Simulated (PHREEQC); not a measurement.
PHREEQC input (ion-association model, wateq4f.dat):

```
SOLUTION 1
  temp 25
  units mol/kgw
  pH 7 charge
  Cl 0.8041
  Cd 0.25
  Na 0.0041
  Ni 0.15
END
```

Output (species under 1e-08 mol/kgw left out):

```
Initial solution 1.

-----------------------------Solution composition------------------------------

	Elements           Molality       Moles

	Cd                2.500e-01   2.500e-01
	Cl                8.041e-01   8.041e-01
	Na                4.100e-03   4.100e-03
	Ni                1.500e-01   1.500e-01

----------------------------Description of solution----------------------------

                                       pH  =   5.254      Charge balance
                                       pe  =   4.000
                        Activity of water  =   0.987
                 Ionic strength (mol/kgw)  =   5.263e-01
                       Mass of water (kg)  =   1.000e+00
                 Total alkalinity (eq/kg)  =  -1.428e-15
                       Temperature (°C)  =  25.00
                  Electrical balance (eq)  =   5.417e-15
 Percent error, 100*(Cat-|An|)/(Cat+|An|)  =   0.00
                               Iterations  =  10
                                  Total H  = 1.110124e+02
                                  Total O  = 5.550622e+01

----------------------------Distribution of species----------------------------

                                               Log       Log       Log    mole V
   Species          Molality    Activity  Molality  Activity     Gamma  cm³/mol

   H+              7.308e-06   5.574e-06    -5.136    -5.254    -0.118      0.00
   H2O             5.551e+01   9.866e-01     1.744    -0.006     0.000     18.07
Cd            2.500e-01
   CdCl+           1.294e-01   9.505e-02    -0.888    -1.022    -0.134     (0)
   CdCl2           8.618e-02   9.729e-02    -1.065    -1.012     0.053     (0)
   CdCl3-          2.051e-02   1.507e-02    -1.688    -1.822    -0.134     (0)
   Cd+2            1.392e-02   4.054e-03    -1.856    -2.392    -0.536     (0)
   CdOHCl          6.157e-06   6.950e-06    -5.211    -5.158     0.053     (0)
   CdOH+           8.124e-08   5.969e-08    -7.090    -7.224    -0.134     (0)
   Cd2OH+3         1.901e-08   1.185e-09    -7.721    -8.926    -1.205     (0)
Cl            8.041e-01
   Cl-             3.836e-01   2.455e-01    -0.416    -0.610    -0.194     (0)
   CdCl+           1.294e-01   9.505e-02    -0.888    -1.022    -0.134     (0)
   CdCl2           8.618e-02   9.729e-02    -1.065    -1.012     0.053     (0)
   NiCl+           2.646e-02   1.944e-02    -1.577    -1.711    -0.134     (0)
   CdCl3-          2.051e-02   1.507e-02    -1.688    -1.822    -0.134     (0)
   NiCl2           1.535e-02   1.733e-02    -1.814    -1.761     0.053     (0)
   CdOHCl          6.157e-06   6.950e-06    -5.211    -5.158     0.053     (0)
Na            4.100e-03
   Na+             4.100e-03   2.903e-03    -2.387    -2.537    -0.150     (0)
Ni            1.500e-01
   Ni+2            1.082e-01   3.152e-02    -0.966    -1.501    -0.536     (0)
   NiCl+           2.646e-02   1.944e-02    -1.577    -1.711    -0.134     (0)
   NiCl2           1.535e-02   1.733e-02    -1.814    -1.761     0.053     (0)
   NiOH+           1.048e-06   7.701e-07    -5.980    -6.113    -0.134     (0)

------------------------------Saturation indices-------------------------------

  Phase               SI** log IAP   log K(298 K,   1 atm)

  Bunsenite        -3.45      9.00   12.45  NiO
  Cd(gamma)       -23.98    -10.39   13.59  Cd
  Cd(OH)2          -5.55      8.10   13.65  Cd(OH)2
  Cd(OH)2(a)       -5.63      8.10   13.73  Cd(OH)2
  CdCl2            -2.93     -3.61   -0.68  CdCl2
  CdCl2:2.5H2O     -1.69     -3.63   -1.94  CdCl2:2.5H2O
  CdCl2:H2O        -1.91     -3.62   -1.71  CdCl2:H2O
  CdMetal         -23.88    -10.39   13.49  Cd
  CdOHCl           -1.27      2.25    3.52  CdOHCl
  H2(g)           -18.51    -21.66   -3.15  H2
  H2O(g)           -1.52     -0.01    1.51  H2O
  Halite           -4.73     -3.15    1.58  NaCl
  Monteponite      -5.66      8.11   13.77  CdO
  Ni(OH)2          -1.81      8.99   10.80  Ni(OH)2
  O2(g)           -46.18    -49.08   -2.89  O2

**For a gas, SI = log10(fugacity). Fugacity = pressure * phi / 1 atm.
  For ideal gases, phi = 1.
```

No solid was allowed to form. Species that the database lacks are ignored. Rows of some solids may be left out of the saturation table. The pe isn't typed and stays at its default of 4, so the indices of metals, sulfur and redox gases mean little.
